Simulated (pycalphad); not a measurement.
Computed with pycalphad from the COST 507 light-alloy database (1999), at 1 atm. The database dates from 1999; later assessments differ in places, in temperatures and in the compounds included. The system is extrapolated from its subsystems; higher-order compounds may be missing.

**Question.** How does the equilibrium phase assembly of Al-3.18Si-1.2Zr (at.%) change on cooling from 1850 K to 500 K?

**Answer.** 
| T (K) | phases above | phases below |
|---|---|---|
| 1319.2 | liquid | liquid + SIZR |
| 920.9 | liquid + SIZR | fcc + liquid + SIZR |
| 889.5 | fcc + liquid + SIZR | fcc + liquid + SI2ZR |
| 885.9 | fcc + liquid + SI2ZR | fcc + SI2ZR |
| 779.5 | fcc + SI2ZR | diamond (Si) + fcc + SI2ZR |
Changes were sought between steps of 25 K, so a narrower field can be missed.

Database names, with the compositions (at.%) that they take in these runs: SIZR: Si 50 Zr 50; SI2ZR: Si 67 Zr 33.
